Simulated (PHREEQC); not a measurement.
**Cooling-tower water (model solution)**

A made-up water analysis in mmol/kgw, 25 °C, pH 6.44, pe 1.9:

```csv
constituent,mmol/kgw
Na,5.93
K,0.567
Ca,2.6
Mg,1.26
Cl,8.78
S(6),2.12
Alkalinity (meq/kgw),1.5
Ba,0.02
Mn(2),0.00536
```

Na is adjusted to close the charge balance.
Valence states are taken as typed.

Computed with PHREEQC (ion-association model, phreeqc.dat).

This is a speciation only: nothing precipitates in the calculation.

Problem. Estimate the ionic strength, specific conductance.

Solution. ionic strength 0.0188 mol/kgw; specific conductance 1540 µS/cm.

Problem. In which forms is Ca present?

Solution. Ca+2 90 %, CaSO4 9.4 %, CaHCO3+ 1.0 % of the Ca.

The solution is supersaturated, for example in Barite, so a real one may precipitate; this is no full list.
